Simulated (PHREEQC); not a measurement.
0.27 g of hydrous ferric oxide (600 m²/g; 0.2 weak and 0.005 strong sites per Fe, Dzombak-Morel constants, diffuse double layer) in 1 kg of water with 0.1 mol/kgw of an inert sodium salt and 0.00014 mol Ag2SO4, 0.0019 mol SrCl2 and 7.2e-06 mol CuCl2, at 25 °C; the pH is set by adding NaOH or the inert anion's acid. Oxygen alone is held at its pressure in air (log pO2 = -0.68). CO2 from the air is kept out. No solid was allowed to form.

Base run: PHREEQC, ion-association model, wateq4f.dat. Each further column changes one thing. The table gives Ag sorbed (%).

```
pH   base  no electrostatic term (-no_edl)  background salt from 0.1 to 0.01 mol/kgw  oxide from 0.27 to 1.4 g/kgw  0.00042 mol/kgw Na2SO4 added
---  ----  -------------------------------  ----------------------------------------  ----------------------------  ----------------------------
4     0.0                              0.0                                       0.0                           0.0                           0.0
5     0.1                              0.0                                       0.1                           0.6                           0.0
5.5   0.3                              0.0                                       0.3                             ?                             ?
6     1.0                              0.0                                       0.9                           7.0                             ?
7     3.4                              0.5                                         ?                          19.1                             ?
8     5.9                              5.1                                       5.1                          26.3                           5.9
8.5  10.2                             10.7                                       8.8                          38.6                          10.2
9    17.9                             17.1                                      15.3                          56.5                          18.0
10   28.5                                ?                                      23.6                          78.0                          28.6
```

Question: Fill in the missing entries.

Answer: 
- 5.5, oxide from 0.27 to 1.4 g/kgw: 2.4
- 5.5, 0.00042 mol/kgw Na2SO4 added: 0.2
- 6, 0.00042 mol/kgw Na2SO4 added: 0.8
- 7, background salt from 0.1 to 0.01 mol/kgw: 3.2
- 7, 0.00042 mol/kgw Na2SO4 added: 3.3
- 10, no electrostatic term (-no_edl): 23.2

In at least one series the solution becomes supersaturated in solids that the run did not let form, among them Tenorite, Cerargyrite. The database's constant for dissolved Cu(OH)2 is higher than later reviews accept.
